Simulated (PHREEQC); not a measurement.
**Acid mine or pickling water (model solution)**

Model water analysis in mg/L, 25 °C, pH 1.91, pe 8.9: Na 71.5; K 5.03; Ca 117; Mg 25.9; Cl 126; S(6) as SO4 1560; Li 2.25; O(0) (dissolved oxygen) 0.043; Br 1.65; Ba 0.172; Mn(2) 1.4; Zn 10.5.

Na is adjusted to close the charge balance.
Valence states are taken as typed.

Computed with PHREEQC (ion-association model, phreeqc.dat).

This is a speciation only: nothing precipitates in the calculation.

Question: What ionic strength, specific conductance does the model give?

Answer: ionic strength 0.0388 mol/kgw; specific conductance 6560 µS/cm.

Question: In which forms is S present?

Answer: SO4-2 53 %, HSO4- 38 %, CaSO4 4.8 %, MgSO4 2.2 %, NaSO4- 0.9 % of the S.

The solution is supersaturated, for example in Barite, so a real one may precipitate; this is no full list. Species that the database lacks are ignored.
